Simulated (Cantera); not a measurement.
# Adiabatic ignition

An adiabatic, constant-volume homogeneous reactor starts with C₂H₄ : O₂ : N₂ = 1 : 6.38 : 24 (molar parts), equivalence ratio 0.47, at 1400 K and 750 Torr.

Detailed kinetics in Cantera: GRI-Mech 3.0 (53 species, 325 reactions). GRI-Mech 3.0 was tuned for natural gas; its chemistry of ethylene as a main component is partial and can be far from experiment.

```json
[
 {"t (s)": "2.00e-6", "T (K)": "1400", "P (bar)": "1.00", "x C₂H₄": "0.0319", "x O₂": "0.203", "x O": "4.79e-11", "x CO₂": "<1e-12", "x C₂H₂": "1.01e-7"},
 {"t (s)": "8.05e-6", "T (K)": "1400", "P (bar)": "1.000", "x C₂H₄": "0.0319", "x O₂": "0.203", "x O": "4.87e-10", "x CO₂": "<1e-12", "x C₂H₂": "4.05e-7"},
 {"t (s)": "3.24e-5", "T (K)": "1400", "P (bar)": "1.00", "x C₂H₄": "0.0319", "x O₂": "0.203", "x O": "3.77e-7", "x CO₂": "6.44e-10", "x C₂H₂": "1.89e-6"},
 {"t (s)": "0.000130", "T (K)": "2396", "P (bar)": "1.75", "x C₂H₄": "<1e-12", "x O₂": "0.105", "x O": "0.0140", "x CO₂": "0.0462", "x C₂H₂": "<1e-12"},
 {"t (s)": "0.000525", "T (K)": "2599", "P (bar)": "1.88", "x C₂H₄": "<1e-12", "x O₂": "0.105", "x O": "0.00560", "x CO₂": "0.0553", "x C₂H₂": "<1e-12"},
 {"t (s)": "0.00211", "T (K)": "2592", "P (bar)": "1.87", "x C₂H₄": "<1e-12", "x O₂": "0.103", "x O": "0.00529", "x CO₂": "0.0556", "x C₂H₂": "<1e-12"},
 {"t (s)": "0.00851", "T (K)": "2577", "P (bar)": "1.86", "x C₂H₄": "<1e-12", "x O₂": "0.0985", "x O": "0.00485", "x CO₂": "0.0559", "x C₂H₂": "<1e-12"},
 {"t (s)": "0.0343", "T (K)": "2573", "P (bar)": "1.86", "x C₂H₄": "<1e-12", "x O₂": "0.0975", "x O": "0.00474", "x CO₂": "0.0560", "x C₂H₂": "<1e-12"},
 {"t (s)": "0.138", "T (K)": "2573", "P (bar)": "1.86", "x C₂H₄": "<1e-12", "x O₂": "0.0975", "x O": "0.00474", "x CO₂": "0.0560", "x C₂H₂": "<1e-12"},
 {"t (s)": "0.555", "T (K)": "2573", "P (bar)": "1.86", "x C₂H₄": "<1e-12", "x O₂": "0.0975", "x O": "0.00474", "x CO₂": "0.0560", "x C₂H₂": "<1e-12"},
 {"t (s)": "2.24", "T (K)": "2573", "P (bar)": "1.86", "x C₂H₄": "<1e-12", "x O₂": "0.0975", "x O": "0.00474", "x CO₂": "0.0560", "x C₂H₂": "<1e-12"},
 {"t (s)": "9.00", "T (K)": "2573", "P (bar)": "1.86", "x C₂H₄": "<1e-12", "x O₂": "0.0975", "x O": "0.00474", "x CO₂": "0.0560", "x C₂H₂": "<1e-12"}
]
```
x: mole fraction; the columns are a selection and need not sum to one.

```json
{
 "time_of_steepest_temperature_rise": "65.8 µs",
 "temperature at 9.00 s": "2573 K",
 "equilibrium_temperature": "2573 K",
 "x(C₂H₄) at 9.00 s": "<1e-12 (gas-phase equilibrium <1e-12)",
 "x(O₂) at 9.00 s": "0.0975 (gas-phase equilibrium 0.0975)",
 "x(O) at 9.00 s": "0.00474 (gas-phase equilibrium 0.00474)"
}
```
